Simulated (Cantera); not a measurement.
Cantera with NASA thermochemical tables; ideal gases at 1 bar, condensed phases pure. Values are per mole of reaction as written; species without (g) are pure solids or liquids, kept so even where they would boil at 1 bar.

**Question.** Between 550 and 1550 K, where is each reaction favourable under standard conditions?
- ZrO2(g) + 2 N2(g) → Zr + 2 N2O(g)

**Answer.** 
- ZrO2(g) + 2 N2(g) → Zr + 2 N2O(g): ΔG° is 547 kJ at 550 K and 712 kJ at 1550 K; it stays positive (K < 1). ΔH° is 472 kJ and ΔS° -155 J/K at 1550 K.
